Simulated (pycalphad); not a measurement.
Source of the numbers: pycalphad with the COST 507 light-alloy database (1999); pressure 1 atm. The data set is of 1999 and partly superseded. Kinetics are ignored, which matters at the lower temperatures.

Question: Which phases does Mn-28 at.% Ti hold at 610 K, with what compositions and amounts?

Answer: α-Mn with 9.6 at.% Ti and LAVES_C14 with 32.7 at.% Ti. The lever rule gives (28 − 9.6)/(32.7 − 9.6) = 0.80 of LAVES_C14 and 0.20 of α-Mn.

Question: Which phases does Mn-22 at.% Ti hold at 638 K, with what compositions and amounts?

Answer: α-Mn with 9.7 at.% Ti and LAVES_C14 with 32.6 at.% Ti. The lever rule gives (22 − 9.7)/(32.6 − 9.7) = 0.54 of LAVES_C14 and 0.46 of α-Mn.

Question: Which phases does Mn-46 at.% Ti hold at 500 K, with what compositions and amounts?

Answer: LAVES_C14 with 33.7 at.% Ti and ALPHA_TIMN with 50.0 at.% Ti. The lever rule gives (46 − 33.7)/(50.0 − 33.7) = 0.75 of ALPHA_TIMN and 0.25 of LAVES_C14.

Question: Which phases does Mn-23 at.% Ti hold at 1022 K, with what compositions and amounts?

Answer: α-Mn with 11.8 at.% Ti and LAVES_C14 with 30.1 at.% Ti. The lever rule gives (23 − 11.8)/(30.1 − 11.8) = 0.61 of LAVES_C14 and 0.39 of α-Mn.

Database names, with the compositions (at.%) that they take in these runs: LAVES_C14: Mn 60-71 Ti 29-40; ALPHA_TIMN: Mn 50 Ti 50.
